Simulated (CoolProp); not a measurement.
A single-stage vapour-compression cycle with the fluid: evaporating at 255.15 K (dew point), condensing at 323.15 K (bubble point), superheat 8 K, subcooling 0 K, compressor efficiency 0.65, no pressure losses. The same conditions are run with several fluids, on thermodynamics alone (safety and materials aside).

Computed with CoolProp (reference Helmholtz-energy equation of state of each fluid (isopentane: Lemmon 2006; R1233zd(E): Akasaka 2022; R507A: Lemmon 2003; R142b: Lemmon 2006; R1132(E): Akasaka 2024; R125: Lemmon 2005)). Blends and air are pseudo-pure fits.

| fluid | cooling COP | pressure ratio | discharge temperature (K) | refrigerating effect (kJ/kg) | volumetric capacity (kJ/m³) |
|---|---|---|---|---|---|
| isopentane | 1.80 | 13.8 | 345.3 | ___ | 117 |
| R1233zd(E) | 1.84 | 14.3 | 361.2 | 137 | 170 |
| R507A | 1.35 | 6.98 | 354.5 | 82.4 | 1390 |
| R142b | 1.80 | 9.79 | 366.2 | 146 | 482 |
| R1132(E) | ___ | 6.75 | 384.8 | 153 | ___ |
| R125 | 1.21 | 6.98 | 347.7 | 59.7 | 1310 |

Complete the blanks.


- isopentane, refrigerating effect (kJ/kg): 236
- R1132(E), cooling COP: 1.52
- R1132(E), volumetric capacity (kJ/m³): 2190
